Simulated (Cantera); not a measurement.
A freely propagating, adiabatic, planar premixed flame of C2H6 : O2 : N2 = 1 : 2.69 : 11.6 (molar parts), equivalence ratio 1.3, unburnt at 700 K and 100.0 Torr; mixture-averaged transport, grid criteria slope 0.08 and curve 0.16, no radiation.

Model: GRI-Mech 3.0 (53 species, 325 reactions), integrated in Cantera. Burning velocities carry a grid error of a few per cent, more on coarse grids.

Question: How do the results move with these cheaper or finer settings: unity-Lewis-number transport; multicomponent transport; multicomponent+Soret transport; grid criteria slope 0.5, curve 1; grid criteria slope 0.25, curve 0.5; grid criteria slope 0.03, curve 0.06?

Answer: 
| setting | laminar burning velocity | thermal thickness | peak x(CH4) | peak x(H2) | grid points |
|---|---|---|---|---|---|
| as above | 179 cm/s | 2.01 mm | 0.00410 | 0.0454 | 163 |
| unity-Lewis-number transport | 114 cm/s | 2.60 mm | 0.00248 | 0.0418 | 152 |
| multicomponent transport | 179 cm/s | 2.04 mm | 0.00414 | 0.0457 | 163 |
| multicomponent+Soret transport | 177 cm/s | 2.02 mm | 0.00387 | 0.0439 | 164 |
| grid criteria slope 0.5, curve 1 | 187 cm/s | 2.27 mm | 0.00402 | 0.0461 | 52 |
| grid criteria slope 0.25, curve 0.5 | 185 cm/s | 2.09 mm | 0.00410 | 0.0459 | 77 |
| grid criteria slope 0.03, curve 0.06 | 177 cm/s | 1.99 mm | 0.00408 | 0.0450 | 383 |
The base run took very roughly 80 core-seconds.
Unity Lewis numbers drop preferential diffusion, which matters most where H2 and H carry the flame; Soret adds thermal diffusion.
